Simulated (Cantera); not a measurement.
Cantera run:

```python
import numpy as np
import cantera as ct

gas_names = """
    C CCL CCL2 CCL3 CCL4 CH CHCL CHCL3 CH2 CH2CL2 CH3 CH3CL CH4 C2 C2CL2 C2CL4 C2CL6 C2H C2HCL
    C2H2,acetylene C2H2,vinylidene C2H3,vinyl C2H4 C2H5 C2H6 C3 C3H3,propargyl C3H4,allene C3H4,propyne
    C3H4,cyclo- C3H5,allyl C3H6,propylene C3H6,cyclo- C3H7,n-propyl C3H7,i-propyl C3H8 C4 C4H2
    C4H4,1,3-cyclo- C4H6,butadiene C4H6,2-butyne C4H6,cyclo- C4H8,1-butene C4H8,cis2-buten
    C4H8,tr2-butene C4H8,isobutene C4H8,cyclo- C4H9,n-butyl C4H9,i-butyl C4H9,s-butyl C4H9,t-butyl
    C4H10,isobutane C4H10,n-butane C5 C5H6,1,3cyclo- C5H8,cyclo- C5H10,1-pentene C5H10,cyclo-
    C5H11,pentyl C5H11,t-pentyl C5H12,n-pentane C5H12,i-pentane CH3C(CH3)2CH3 C6H2 C6H5,phenyl C6H6
    C6H10,cyclo- C6H12,1-hexene C6H12,cyclo- C6H13,n-hexyl C7H7,benzyl C7H8 C7H14,1-heptene
    C7H15,n-heptyl C7H16,n-heptane C8H8,styrene C8H10,ethylbenz C8H16,1-octene C8H17,n-octyl
    C8H18,isooctane C8H18,n-octane C9H19,n-nonyl C10H8,naphthale C10H21,n-decyl C12H9,o-bipheny
    C12H10,bipheny CL CL2 H HCL H2 Si SiC SiC2 SiC4H12 SiCL SiCL2 SiCL3 SiCL4 SiH SiHCL3 SiH2 SiH2CL2
    SiH3 SiH3CL SiH4 Si2 Si2C Si3
""".split()
cond_names = """
    C(gr) C6H6(L) C7H8(L) C8H18(L),n-octa Si(cr) Si(L) SiC(b)
""".split()


def load(file, names, dense=False):
    # The tables refer to 1 bar. Condensed volumes are neglected.
    table = {s.name: s for s in ct.Species.list_from_file(file)}
    out = []
    for n in names:
        d = dict(table[n].input_data)
        d["thermo"] = dict(d["thermo"], **{"reference-pressure": 1e5})
        if dense:
            d["equation-of-state"] = {"model": "constant-volume", "density": "1e6 g/cm^3"}
        out.append(ct.Species.from_dict(d))
    return out


gas = ct.Solution(thermo="ideal-gas", species=load("nasa_gas.yaml", gas_names))
cond = {s.name: ct.Solution(thermo="fixed-stoichiometry", species=[s], name=s.name)
        for s in load("nasa_condensed.yaml", cond_names, dense=True)}
atoms = {
    'SiH2Cl2': {'Si': 1, 'H': 2, 'CL': 2},
    'C2H4': {'C': 2, 'H': 4},
    'H2': {'H': 2},
}
top_T = {'C(gr)': 4500, 'SiC(b)': 3050}  # K; cautious upper limits of use, not melting points


def equilibrate(T, P, feed):
    n = {}
    for name, mol in feed.items():
        for a, k in atoms[name].items():
            n[a] = n.get(a, 0.0) + k * mol
    gas.TPX = T, P, n
    mass = sum(n.values()) * gas.mean_molecular_weight
    gas.equilibrate("TP")
    valid = [c for c in cond.values() if c.min_temp <= T <= top_T.get(c.name, c.max_temp)]
    mix = ct.Mixture([(gas, mass / gas.mean_molecular_weight)] + [(c, 0.0) for c in valid])
    mix.T, mix.P = T, P
    mix.equilibrate("TP", solver="vcs", rtol=1e-11, max_steps=5000)
    return mix


results = []
feed = {'SiH2Cl2': 1, 'C2H4': 0.013, 'H2': 6.3}  # mol
P = 10000  # Pa
for T in [1075, 1125, 1175, 1225, 1275, 1325, 1375, 1425]:
    mix = equilibrate(T, P, feed)
    results.append((T, P, feed, dict(zip(mix.species_names, mix.species_moles))))

top = {s: max(r[3][s] / sum(r[3][g] for g in gas_names) for r in results) for s in gas_names}
cols = sorted((s for s in top if top[s] > 1e-05), key=lambda s: -top[s])[:5]
seen = [c for c in cond_names if any(r[3].get(c, 0) > 1e-12 for r in results)]
print("log10 of partial pressures in bar; condensed amounts in mol")
print(f"{'T/K':>10s}" + "".join(f"{s[:9]:>10s}" for s in cols + seen))
for T, P, feed, n in results:
    ng = sum(n[g] for g in gas_names)
    print(f"{T:10.4g}" + "".join(f"{np.log10(max(n[s] / ng * P / 1e5, 1e-99)):10.3f}" for s in cols)
          + "".join(f"{n.get(c, 0):10.4g}" for c in seen))
```

It prints:

```
log10 of partial pressures in bar; condensed amounts in mol
       T/K        H2       HCL     SiCL2     SiCL4    SiHCL3    Si(cr)    SiC(b)
      1075    -1.042    -2.527    -3.722    -2.383    -2.803    0.4868   0.02598
      1125    -1.046    -2.389    -3.406    -2.426    -2.844    0.5013   0.02598
      1175    -1.051    -2.269    -3.129    -2.491    -2.900     0.514   0.02598
      1225    -1.058    -2.169    -2.893    -2.584    -2.978    0.5221   0.02598
      1275    -1.064    -2.088    -2.698    -2.714    -3.084    0.5237   0.02599
      1325    -1.071    -2.027    -2.546    -2.889    -3.223    0.5188   0.02599
      1375    -1.076    -1.985    -2.435    -3.111    -3.396    0.5099   0.02599
      1425    -1.080    -1.960    -2.360    -3.370    -3.597    0.4999   0.02599
```

Cantera equilibrium calculation (NASA polynomials, part measured and part estimated; ideal gas, pure solids and liquids). Mutual solubility and eutectic melting of coexisting phases are not modelled. The tables' values for SiCl3 are old estimates; treat these amounts as uncertain.
